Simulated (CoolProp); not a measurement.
Diethyl ether at 450.96 K and 4.96 MPa is throttled through a valve to 0.381 MPa with no heat exchange. Each further row changes one setting.

Values from CoolProp's reference Helmholtz-energy equation of state, Thol 2014.

```json
[
 {"case": "as stated", "temperature change (K)": "-99.9", "final phase": "(withheld)", "final density (kg/m³)": "(withheld)"},
 {"case": "outlet pressure 0.114 MPa", "temperature change (K)": "-126.9", "final phase": "gas", "final density (kg/m³)": "(withheld)"},
 {"case": "outlet pressure 0.495 MPa", "temperature change (K)": "-89.6", "final phase": "two-phase, vapour fraction 0.830", "final density (kg/m³)": "16.9"}
]
```

Question: Fill in the missing entries.

Answer: 
- as stated, final phase: two-phase, vapour fraction 0.884
- as stated, final density (kg/m³): 12.3
- outlet pressure 0.114 MPa, final density (kg/m³): 3.27
